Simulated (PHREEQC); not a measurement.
A solution holds 0.0029 mol/kgw H3AsO4, 0.0047 mol/kgw LiOH and 0.021 mol/kgw LiCl, at 25 °C. Closed to the air; pH follows from the charge balance.

Model: ion-association model, wateq4f.dat, run in PHREEQC.

| quantity | before | after |
|---|---|---|
| pH | 7.17 | 8.70 |
| ionic strength (mol/kgw) | 0.0275 | 0.0308 |
| HAsO4-2 (mol/kgw) | 0.00180 | 0.00284 |

### Question
Name the change that produced these shifts.
(A) H3AsO4 replaced by Na2HAsO4 at the same molality
(B) diluted 5-fold with water
(C) diluted 100-fold with water
(D) LiOH replaced by LiF at the same molality
(E) 0.0011 mol/kgw Na2CO3 added

### Answer
E, 0.0011 mol/kgw Na2CO3 added

Precipitation was switched off in this run.
